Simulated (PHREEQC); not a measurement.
Na2HPO4 is added in steps, without added water, to 1 kg of water holding 0.034 mol/kgw NH3, 2.4e-06 mol/kgw H4SiO4 and 0.0087 mol/kgw H3BO3, at 25 °C. Oxygen is held at 0.21 atm. No CO2 enters from the air. Solids allowed: Quartz. Others were left out.

Base run: PHREEQC, ion-association model, phreeqc.dat. Each further column changes one thing. The table gives pH.

| Na2HPO4 added (mol) | base | H4SiO4 replaced by Na2SiF6 at the same molality | H3BO3 left out | 0.0077 mol/kgw Na2CO3 added | no solid may form |
|---|---|---|---|---|---|
| 0 | 9.86 | 9.86 | 10.88 | 10.14 | 9.86 |
| 0.0075 | 9.88 | 9.88 | 10.78 | 10.12 | 9.88 |
| 0.015 | 9.89 | 9.89 | 10.69 | 10.11 | 9.89 |
| 0.0225 | 9.89 | 9.89 | 10.61 | 10.09 | 9.89 |
| 0.03 | 9.90 | 9.90 | 10.55 | 10.08 | 9.90 |
| 0.0375 | 9.90 | 9.90 | 10.50 | 10.06 | 9.90 |
| 0.045 | 9.90 | 9.90 | 10.45 | 10.05 | 9.90 |
| 0.055 | 9.89 | 9.89 | 10.40 | 10.03 | 9.89 |
| 0.0625 | 9.89 | 9.89 | 10.36 | 10.02 | 9.89 |
| 0.07 | 9.89 | 9.89 | 10.33 | 10.01 | 9.89 |
| 0.0775 | 9.88 | 9.88 | 10.30 | 10.00 | 9.88 |
| 0.085 | 9.88 | 9.88 | 10.27 | 9.99 | 9.88 |
| 0.0925 | 9.87 | 9.87 | 10.25 | 9.98 | 9.87 |
| 0.1 | 9.86 | 9.86 | 10.22 | 9.97 | 9.86 |

 SiF6-2 is the database's only silicon fluoride. Real BF4- forms and hydrolyses slowly; the run takes it at equilibrium.
